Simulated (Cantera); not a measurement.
Input: 1 mol C2F6, 0.11 mol HCl, held at 3323.15 K and 97.5 Torr.

These are equilibrium values from Cantera (NASA tables, ideal gas, pure condensed phases), not measurements of a reactor. Candidate condensed phases: C, C6H6, C7H8, C8H18; 118 gas species. The feed counts by its element totals alone. Rates play no part.

Base state: F 0.705, CF 0.130, CF2 0.0807, C3 0.0354, Cl 0.0186, HF 0.0183, C 0.00545, C2 0.00439 (mole fractions); condensed: gas only.

Q: What changes in the equilibrium state with this change: pressure from 97.5 Torr to 2.18 Torr?

A: 
| species | before | after |
|---|---|---|
| F | 0.705 | 0.791 |
| C | 0.00545 | 0.0732 |
| CF | 0.130 | 0.0436 |
| CF2 | 0.0807 | 0.000678 |
| C2 | 0.00439 | 0.0176 |
| HF | 0.0183 | 0.00917 |
| C3 | 0.0354 | 0.0426 |
| Cl | 0.0186 | 0.0155 |
| CF4 | 1.83e-5 | <1e-9 |
| CF3 | 0.000268 | 5.64e-8 |
| C2F2 | 9.07e-5 | 2.28e-7 |
| ClF | 1.03e-5 | 2.14e-7 |
| H | 0.000314 | 0.00630 |

Q: What changes in the equilibrium state with this change: HCl from 0.11 to 0.033 mol?

A: 
| species | before | after |
|---|---|---|
| F | 0.705 | 0.724 |
| CF | 0.130 | 0.133 |
| CF2 | 0.0807 | 0.0848 |
| Cl | 0.0186 | 0.00568 |
| HF | 0.0183 | 0.00559 |
| C3 | 0.0354 | 0.0351 |
| H | 0.000314 | 9.35e-5 |
| ClF | 1.03e-5 | 3.22e-6 |
| CF4 | 1.83e-5 | 2.03e-5 |
| CF3 | 0.000268 | 0.000289 |
